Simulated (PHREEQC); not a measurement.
Predominance of Mn at 25 °C: total Mn 3e-05 mol/kgw, in an inert sodium salt; pH is set by adding NaOH or an inert acid, and the ionic strength runs from 0.10 to 0.24 mol/kgw over the map. No CO2 enters from the air. The second axis is pe, inside the stability field of water, with full redox equilibrium. The run lets Pyrochroite, Pyrolusite, Manganite, Hausmannite, Bixbyite precipitate or redissolve, and no other solid.  Each point names the form that holds most of the Mn.

All values are PHREEQC results (ion-association model, wateq4f.dat), not measurements.

Q: At pe = 9.5, how does the predominant form change with pH (grid from 1 to 10, step 1)?

A: Mn+2 at pH 1 to 6; Pyrolusite (solid) at pH 7 to 10.

Q: At pe = 14, how does the predominant form change with pH (grid from 1 to 6, step 1)?

A: Mn+2 at pH 1 to 4; Pyrolusite (solid) at pH 5 to 6.

Phases and species missing from the database can't appear, and slow reactions may keep a real system off this map.
